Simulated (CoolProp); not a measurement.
The fluid at 384.3 K and 6.2 MPa flows at 0.45 m/s in a round tube of 50 mm bore and 0.25 µm roughness, fully developed (64/Re and Nu = 3.66 if laminar; Colebrook and Gnielinski if turbulent). The same conditions are run with several fluids, on thermodynamics alone (safety and materials aside).

Values from CoolProp's reference Helmholtz-energy equation of state of each fluid (R1234yf: Lemmon 2022; methane: Setzmann 1991; R227EA: Lemmon 2016; CHF3 (R23): Penoncello 2003; R404A: Lemmon 2003). Blends and air are pseudo-pure fits.

```
fluid       Reynolds number  Darcy friction factor  pressure drop (Pa/m)  heat-transfer coefficient (W/(m² K))  mass flow (kg/h)
----------  ---------------  ---------------------  --------------------  ------------------------------------  ----------------
R1234yf              277000                 0.0147                  21.5                                   808               ___
methane                 ___                 0.0210                  1.36                                   111               102
R227EA               265000                 0.0149                  30.1                                   798              3180
CHF3 (R23)              ___                 0.0160                  5.47                                   177               ___
R404A                277000                 0.0147                  11.6                                   549               ___
```

Q: Fill in the missing entries.

A: 
- R1234yf, mass flow (kg/h): 2290
- methane, Reynolds number: 49000
- CHF3 (R23), Reynolds number: 179000
- CHF3 (R23), mass flow (kg/h): 536
- R404A, mass flow (kg/h): 1240

Transport values come from each fluid's own correlations; those of R1234yf, R227EA are estimates that may be off by 10 % or more.
